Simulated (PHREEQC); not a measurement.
Part of a PHREEQC output (ion-association model with all activity coefficients set to 1, phreeqc.dat) (species under 1e-09 mol/kgw left out):

```
Initial solution 1.

-----------------------------Solution composition------------------------------

	Elements           Molality       Moles

	Cl                2.680e+00   2.680e+00
	Li                1.800e+00   1.800e+00
	Mn(2)             4.400e-01   4.400e-01

----------------------------Description of solution----------------------------

                                       pH  =   6.218      Charge balance
                                       pe  =   4.000
    Specific Conductance (µS/cm,  20°C)  = 102960
                        Density (g/cm³)  =   1.07180
                               Volume (L)  =   1.05587
                        Activity of water  =   0.929
                 Ionic strength (mol/kgw)  =   2.050e+00
                       Mass of water (kg)  =   1.000e+00
                 Total alkalinity (eq/kg)  =   4.190e-17
                       Temperature (°C)  =  20.00
                  Electrical balance (eq)  =   3.209e-16
 Percent error, 100*(Cat-|An|)/(Cat+|An|)  =   0.00
                               Iterations  =   9
                                  Total H  = 1.110124e+02
                                  Total O  = 5.550622e+01

----------------------------Distribution of species----------------------------

                                               Log       Log       Log    mole V
   Species          Molality    Activity  Molality  Activity     Gamma  cm³/mol

   H+              6.058e-07   6.058e-07    -6.218    -6.218    -0.000      0.00
   OH-             1.050e-08   1.050e-08    -7.979    -7.979    -0.000     -0.83
   H2O             5.551e+01   9.289e-01     1.744    -0.032     0.000     18.05
Cl            2.680e+00
   Cl-             1.944e+00   1.944e+00     0.289     0.289    -0.000     19.12
   MnCl+           1.811e-01   1.811e-01    -0.742    -0.742    -0.000     -4.08
   MnCl2           1.537e-01   1.537e-01    -0.813    -0.813     0.000     92.48
   MnCl3-          8.232e-02   8.232e-02    -1.084    -1.084    -0.000     49.61
Li            1.800e+00
   Li+             1.800e+00   1.800e+00     0.255     0.255    -0.000     -0.18
Mn(2)         4.400e-01
   MnCl+           1.811e-01   1.811e-01    -0.742    -0.742    -0.000     -4.08
   MnCl2           1.537e-01   1.537e-01    -0.813    -0.813     0.000     92.48
   MnCl3-          8.232e-02   8.232e-02    -1.084    -1.084    -0.000     49.61
   Mn+2            2.286e-02   2.286e-02    -1.641    -1.641    -0.000    -15.31
   MnOH+           5.953e-07   5.953e-07    -6.225    -6.225    -0.000     (0)

------------------------------Saturation indices-------------------------------

  Phase               SI** log IAP   log K(293 K,   1 atm)

  H2(g)           -20.48    -23.56   -3.09  H2
  H2O(g)           -1.67     -0.03    1.63  H2O
  Hausmannite      -9.60     52.69   62.29  Mn3O4
  Manganite        -4.39     20.95   25.34  MnOOH
  O2(g)           -44.10    -46.96   -2.85  O2
  Pyrochroite      -4.47     10.73   15.20  Mn(OH)2
  Pyrolusite      -11.06     31.13   42.19  MnO2:H2O

**For a gas, SI = log10(fugacity). Fugacity = pressure * phi / 1 atm.
  For ideal gases, phi = 1.
```

### Question
What share of the Cl does its main species hold, and what mean charge does dissolved Cl carry?

### Answer
Cl- holds 73 % of the Cl; over all its species the charge per Cl is -0.69.

Precipitation was switched off in this run. Caution: at this ionic strength the ion-association model is outside its range; a Pitzer model would be the better tool where its parameters exist. Complexes and solids missing from the database can't appear. Rows of some solids may be left out of the saturation table. The pe isn't typed and stays at its default of 4, so the indices of metals, sulfur and redox gases mean little. The printed conductance leaves out ions that have no diffusion coefficient in the database.
